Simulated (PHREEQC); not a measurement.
Predominance of Mn at 25 °C: total Mn 2e-05 mol/kgw, S(6) 0.034, in an inert sodium salt; pH is set by adding NaOH or an inert acid, and the ionic strength runs from 0.10 to 0.27 mol/kgw over the map. No CO2 enters from the air. The second axis is pe, inside the stability field of water, with full redox equilibrium. Only these solids could form: Pyrochroite, MnS(Green), Pyrolusite, Manganite, Hausmannite, Bixbyite.  Each point names the form that holds most of the Mn.

All values are PHREEQC results (ion-association model, wateq4f.dat), not measurements.

Task: Which form predominates at each of these points? (1) pH 12, pe -7 (Eh -0.41 V); (2) pH 10, pe 8 (Eh 0.47 V); (3) pH 11, pe -1 (Eh -0.06 V); (4) pH 13, pe -8.5 (Eh -0.50 V).

Result: (1) Pyrochroite (solid); (2) Pyrolusite (solid); (3) Hausmannite (solid); (4) Pyrochroite (solid).

Phases and species missing from the database can't appear, and slow reactions may keep a real system off this map.
